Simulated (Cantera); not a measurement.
An adiabatic, constant-pressure homogeneous reactor starts with C2H4 : O2 : N2 = 1 : 6 : 22.6 (molar parts), at 1548 K and 0.310 bar. Integrator tolerance rtol = 1e-08.

Computed with Cantera and GRI-Mech 3.0 (53 species, 325 reactions). GRI-Mech 3.0 was tuned for natural gas; its chemistry of ethylene as a main component is partial and can be far from experiment.

### Question
What does this change do: initial temperature 1548 to 1525 K?

### Answer
```tsv
quantity	before	after
time of steepest temperature rise	0.107 ms	0.117 ms
temperature at 7.00 s	2472 K	2461 K
equilibrium temperature	2472 K	2461 K
x(C2H4) at 7.00 s	<1e-12 (gas-phase equilibrium <1e-12)	<1e-12 (gas-phase equilibrium <1e-12)
x(O2) at 7.00 s	0.0932 (gas-phase equilibrium 0.0932)	0.0933 (gas-phase equilibrium 0.0933)
x(CO) at 7.00 s	0.0105 (gas-phase equilibrium 0.0105)	0.01000 (gas-phase equilibrium 0.01000)
x(CH2CO) at 7.00 s	<1e-12 (gas-phase equilibrium <1e-12)	<1e-12 (gas-phase equilibrium <1e-12)
x(N2O) at 7.00 s	4.28e-7 (gas-phase equilibrium 4.28e-7)	4.20e-7 (gas-phase equilibrium 4.20e-7)
```
